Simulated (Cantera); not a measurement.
A Cantera script and what it prints.

```python
import numpy as np
import cantera as ct

gas_names = [...]  # 109 gases of nasa_gas.yaml made of C, Cl, H, Si
cond_names = """
    C(gr) C6H6(L) C7H8(L) C8H18(L),n-octa Si(cr) Si(L) SiC(b)
""".split()


# ... load() reads the species with a 1 bar reference pressure and builds the phases ...
atoms = {
    'SiCl4': {'Si': 1, 'CL': 4},
    'CH4': {'C': 1, 'H': 4},
    'H2': {'H': 2},
}
top_T = {'C(gr)': 4500, 'SiC(b)': 3050}  # K; cautious upper limits of use, not melting points


# ... equilibrate(T, P, feed) seeds the gas with the atoms and calls Mixture.equilibrate('TP', solver="vcs", rtol=1e-11, max_steps=5000) ...
results = []
P = 160  # Pa
for T in [1498, 1523, 1548, 1573, 1598, 1623, 1648, 1673, 1698, 1723, 1748, 1773, 1798]:
    for m in [0.11, 0.34, 0.58, 0.81, 1, 1.3, 1.5, 1.8, 2, 2.2]:
        feed = {'SiCl4': 1, 'CH4': m, 'H2': 110}  # mol
        mix = equilibrate(T, P, feed)
        results.append((T, P, feed, dict(zip(mix.species_names, mix.species_moles))))

for T, P, feed, n in results:
    print(f"{T:7g} {feed['CH4']:10.4g}  " + (" + ".join(c for c in cond_names if n.get(c, 0) > 1e-12) or "gas only"))
```

Result:

```
   1498       0.11  Si(cr) + SiC(b)
   1498       0.34  Si(cr) + SiC(b)
   1498       0.58  Si(cr) + SiC(b)
   1498       0.81  SiC(b)
   1498          1  C(gr) + SiC(b)
   1498        1.3  C(gr) + SiC(b)
   1498        1.5  C(gr) + SiC(b)
   1498        1.8  C(gr) + SiC(b)
   1498          2  C(gr) + SiC(b)
   1498        2.2  C(gr) + SiC(b)
   1523       0.11  Si(cr) + SiC(b)
   1523       0.34  Si(cr) + SiC(b)
   1523       0.58  Si(cr) + SiC(b)
   1523       0.81  SiC(b)
   1523          1  C(gr) + SiC(b)
   1523        1.3  C(gr) + SiC(b)
   1523        1.5  C(gr) + SiC(b)
   1523        1.8  C(gr) + SiC(b)
   1523          2  C(gr) + SiC(b)
   1523        2.2  C(gr) + SiC(b)
   1548       0.11  Si(cr) + SiC(b)
   1548       0.34  Si(cr) + SiC(b)
   1548       0.58  Si(cr) + SiC(b)
   1548       0.81  SiC(b)
   1548          1  C(gr) + SiC(b)
   1548        1.3  C(gr) + SiC(b)
   1548        1.5  C(gr) + SiC(b)
   1548        1.8  C(gr) + SiC(b)
   1548          2  C(gr) + SiC(b)
   1548        2.2  C(gr) + SiC(b)
   1573       0.11  Si(cr) + SiC(b)
   1573       0.34  Si(cr) + SiC(b)
   1573       0.58  Si(cr) + SiC(b)
   1573       0.81  SiC(b)
   1573          1  SiC(b)
   1573        1.3  C(gr) + SiC(b)
   1573        1.5  C(gr) + SiC(b)
   1573        1.8  C(gr) + SiC(b)
   1573          2  C(gr) + SiC(b)
   1573        2.2  C(gr) + SiC(b)
   1598       0.11  Si(cr) + SiC(b)
   1598       0.34  Si(cr) + SiC(b)
   1598       0.58  Si(cr) + SiC(b)
   1598       0.81  SiC(b)
   1598          1  SiC(b)
   1598        1.3  C(gr) + SiC(b)
   1598        1.5  C(gr) + SiC(b)
   1598        1.8  C(gr) + SiC(b)
   1598          2  C(gr) + SiC(b)
   1598        2.2  C(gr) + SiC(b)
   1623       0.11  Si(cr) + SiC(b)
   1623       0.34  Si(cr) + SiC(b)
   1623       0.58  Si(cr) + SiC(b)
   1623       0.81  SiC(b)
   1623          1  SiC(b)
   1623        1.3  C(gr) + SiC(b)
   1623        1.5  C(gr) + SiC(b)
   1623        1.8  C(gr) + SiC(b)
   1623          2  C(gr) + SiC(b)
   1623        2.2  C(gr) + SiC(b)
   1648       0.11  Si(cr) + SiC(b)
   1648       0.34  Si(cr) + SiC(b)
   1648       0.58  Si(cr) + SiC(b)
   1648       0.81  SiC(b)
   1648          1  SiC(b)
   1648        1.3  C(gr) + SiC(b)
   1648        1.5  C(gr) + SiC(b)
   1648        1.8  C(gr) + SiC(b)
   1648          2  C(gr) + SiC(b)
   1648        2.2  C(gr) + SiC(b)
   1673       0.11  Si(cr) + SiC(b)
   1673       0.34  Si(cr) + SiC(b)
   1673       0.58  Si(cr) + SiC(b)
   1673       0.81  SiC(b)
   1673          1  SiC(b)
   1673        1.3  C(gr) + SiC(b)
   1673        1.5  C(gr) + SiC(b)
   1673        1.8  C(gr) + SiC(b)
   1673          2  C(gr) + SiC(b)
   1673        2.2  C(gr) + SiC(b)
   1698       0.11  Si(L) + SiC(b)
   1698       0.34  Si(L) + SiC(b)
   1698       0.58  Si(L) + SiC(b)
   1698       0.81  SiC(b)
   1698          1  SiC(b)
   1698        1.3  C(gr) + SiC(b)
   1698        1.5  C(gr) + SiC(b)
   1698        1.8  C(gr) + SiC(b)
   1698          2  C(gr) + SiC(b)
   1698        2.2  C(gr) + SiC(b)
   1723       0.11  Si(L) + SiC(b)
   1723       0.34  Si(L) + SiC(b)
   1723       0.58  SiC(b)
   1723       0.81  SiC(b)
   1723          1  SiC(b)
   1723        1.3  C(gr) + SiC(b)
   1723        1.5  C(gr) + SiC(b)
   1723        1.8  C(gr) + SiC(b)
   1723          2  C(gr) + SiC(b)
   1723        2.2  C(gr) + SiC(b)
   1748       0.11  Si(L) + SiC(b)
   1748       0.34  Si(L) + SiC(b)
   1748       0.58  SiC(b)
   1748       0.81  SiC(b)
   1748          1  SiC(b)
   1748        1.3  C(gr) + SiC(b)
   1748        1.5  C(gr) + SiC(b)
   1748        1.8  C(gr) + SiC(b)
   1748          2  C(gr) + SiC(b)
   1748        2.2  C(gr) + SiC(b)
   1773       0.11  Si(L) + SiC(b)
   1773       0.34  Si(L) + SiC(b)
   1773       0.58  SiC(b)
   1773       0.81  SiC(b)
   1773          1  SiC(b)
   1773        1.3  C(gr) + SiC(b)
   1773        1.5  C(gr) + SiC(b)
   1773        1.8  C(gr) + SiC(b)
   1773          2  C(gr) + SiC(b)
   1773        2.2  C(gr) + SiC(b)
   1798       0.11  Si(L) + SiC(b)
   1798       0.34  Si(L) + SiC(b)
   1798       0.58  SiC(b)
   1798       0.81  SiC(b)
   1798          1  SiC(b)
   1798        1.3  C(gr) + SiC(b)
   1798        1.5  C(gr) + SiC(b)
   1798        1.8  C(gr) + SiC(b)
   1798          2  C(gr) + SiC(b)
   1798        2.2  C(gr) + SiC(b)
```

These are equilibrium values from Cantera (NASA tables, ideal gas, pure condensed phases), not measurements of a reactor. Mutual solubility and eutectic melting of coexisting phases are not modelled. The tables' values for SiCl3 are old estimates.
